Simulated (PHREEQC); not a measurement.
PHREEQC input (ion-association model, wateq4f.dat):

```
SOLUTION 1
  temp 25
  units mol/kgw
  pH 7 charge
  F 0.1613
  N(-3) 0.077
  Cl 0.088
END
```

Output:

```
Initial solution 1.

-----------------------------Solution composition------------------------------

	Elements           Molality       Moles

	Cl                8.800e-02   8.800e-02
	F                 1.613e-01   1.613e-01
	N(-3)             7.700e-02   7.700e-02

----------------------------Description of solution----------------------------

                                       pH  =   1.807      Charge balance
                                       pe  =   4.000
                        Activity of water  =   0.995
                 Ionic strength (mol/kgw)  =   9.586e-02
                       Mass of water (kg)  =   1.000e+00
                 Total alkalinity (eq/kg)  =  -1.723e-01
                       Temperature (°C)  =  25.00
                  Electrical balance (eq)  =  -3.783e-14
 Percent error, 100*(Cat-|An|)/(Cat+|An|)  =  -0.00
                               Iterations  =   9
                                  Total H  = 1.114927e+02
                                  Total O  = 5.550622e+01

----------------------------Distribution of species----------------------------

                                               Log       Log       Log    mole V
   Species          Molality    Activity  Molality  Activity     Gamma  cm³/mol

   H+              1.886e-02   1.560e-02    -1.725    -1.807    -0.082      0.00
   OH-             8.348e-13   6.384e-13   -12.078   -12.195    -0.116     (0)
   H2O             5.551e+01   9.946e-01     1.744    -0.002     0.000     18.07
Cl            8.800e-02
   Cl-             8.800e-02   6.753e-02    -1.056    -1.171    -0.115     (0)
F             1.613e-01
   HF              9.901e-02   1.012e-01    -1.004    -0.995     0.010     (0)
   H2F2            2.612e-02   2.670e-02    -1.583    -1.573     0.010     (0)
   F-              5.659e-03   4.328e-03    -2.247    -2.364    -0.116     (0)
   HF2-            2.198e-03   1.681e-03    -2.658    -2.774    -0.116     (0)
H(0)          3.369e-15
   H2              1.684e-15   1.722e-15   -14.774   -14.764     0.010     (0)
N(-3)         7.700e-02
   NH4+            7.700e-02   6.034e-02    -1.114    -1.219    -0.106     (0)
   NH3             2.205e-09   2.205e-09    -8.657    -8.657     0.000     (0)
O(0)          0.000e+00
   O2              0.000e+00   0.000e+00   -62.866   -62.857     0.010     (0)

------------------------------Saturation indices-------------------------------

  Phase               SI** log IAP   log K(298 K,   1 atm)

  H2(g)           -11.61    -14.76   -3.15  H2
  H2O(g)           -1.51     -0.00    1.51  H2O
  NH3(g)          -10.43     -8.66    1.77  NH3
  O2(g)           -59.96    -62.86   -2.89  O2

**For a gas, SI = log10(fugacity). Fugacity = pressure * phi / 1 atm.
  For ideal gases, phi = 1.
```

This is a speciation only: nothing precipitates in the calculation. Complexes and solids missing from the database can't appear. wateq4f.dat counts part of the HF as a dimer, H2F2, which phreeqc.dat doesn't know; its constant is uncertain. Rows of some solids may be left out of the saturation table. The pe isn't typed and stays at its default of 4, so the indices of metals, sulfur and redox gases mean little.
